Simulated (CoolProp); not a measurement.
A single-stage vapour-compression cycle with the fluid: evaporating at 247.15 K (dew point), condensing at 306.15 K (bubble point), superheat 0 K, subcooling 0 K, compressor efficiency 0.8, no pressure losses. The same conditions are run with several fluids, on thermodynamics alone (safety and materials aside).

Values from CoolProp's reference Helmholtz-energy equation of state of each fluid (hydrogen chloride: Thol 2018; R236FA: Pan 2012; R11: Jacobsen 1992; R1234yf: Lemmon 2022; R115: Lemmon 2016; R410A: Lemmon 2003). Blends and air are pseudo-pure fits.

| fluid | cooling COP | pressure ratio | discharge temperature (K) | refrigerating effect (kJ/kg) | volumetric capacity (kJ/m³) |
|---|---|---|---|---|---|
| hydrogen chloride | [?] | 4.60 | [?] | 239 | [?] |
| R236FA | 2.40 | 10.9 | 307.5 | 100 | 244 |
| R11 | 2.79 | 12.1 | 342.6 | 148 | 114 |
| R1234yf | 2.31 | 7.22 | 311.8 | 101 | 696 |
| R115 | 2.06 | 6.28 | 306.2 | [?] | [?] |
| R410A | 2.38 | 6.44 | 347.0 | [?] | 1950 |

Question: What belongs in the gaps?

Answer: 
- hydrogen chloride, cooling COP: 2.12
- hydrogen chloride, discharge temperature (K): 401.4
- hydrogen chloride, volumetric capacity (kJ/m³): 6140
- R115, refrigerating effect (kJ/kg): 58.8
- R115, volumetric capacity (kJ/m³): 834
- R410A, refrigerating effect (kJ/kg): 158

The compression ends wet for: R115.
